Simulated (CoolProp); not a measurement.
The fluid at 298.15 K and 1.95 MPa is throttled through a valve to 0.831 MPa with no heat exchange. The same conditions are run with several fluids, on thermodynamics alone (safety and materials aside).

Computed with CoolProp (reference Helmholtz-energy equation of state of each fluid (CF3OCH3 (HFE-143m): Akasaka 2012; n-perfluorohexane: Gao 2022; R21: Platzer 1990; c-C4F8 (RC318): Platzer 1990; n-decane: Lemmon 2006)). The equations of Platzer and Polt are older, rougher fits.

| fluid | temperature change (K) | final density (kg/m³) |
|---|---|---|
| CF3OCH3 (HFE-143m) | +0.1 | 1090 |
| n-perfluorohexane | +0.3 | 1680 |
| R21 | … | … |
| c-C4F8 (RC318) | +0.1 | … |
| n-decane | +0.5 | 727 |

Problem. Fill in the missing entries.

Solution. 
- R21, temperature change (K): +0.4
- R21, final density (kg/m³): 1370
- c-C4F8 (RC318), final density (kg/m³): 1500
